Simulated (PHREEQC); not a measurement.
Synthetic water in mmol/kgw, 5 °C, pH 8.37, pe 1.1: Na 415; K 8.76; Ca 30.5; Mg 13.7; Cl 535; S(6) 2.23; Alkalinity (meq/kgw) 0.0899; Li 0.282; Fe(2) 0.0771; Ba 0.02.

Valence states are taken as typed.

Computed with PHREEQC (ion-association model, phreeqc.dat).

Precipitation was switched off in this run.

Order these C species by the share of C that they hold, largest first: CaHCO3+, HCO3-, MgHCO3+, NaHCO3, CaCO3.

HCO3- (76 %), NaHCO3 (8.7 %), CaHCO3+ (4.7 %), MgHCO3+ (3.7 %), CaCO3 (3.2 %)

Order these S species by the share of S that they hold, largest first: NaSO4-, MgSO4, SO4-2, CaSO4, KSO4-.

SO4-2 (58 %), NaSO4- (23 %), CaSO4 (13 %), MgSO4 (5.7 %), KSO4- (0.47 %)

The pH is 8.37 and the ionic strength 0.570 mol/kgw. Saturation is exceeded, for instance for Barite; the values hold only as long as no solid forms. Away from 25 °C the constants follow the database's enthalpies or fits; those with neither stay at their 25 °C values.
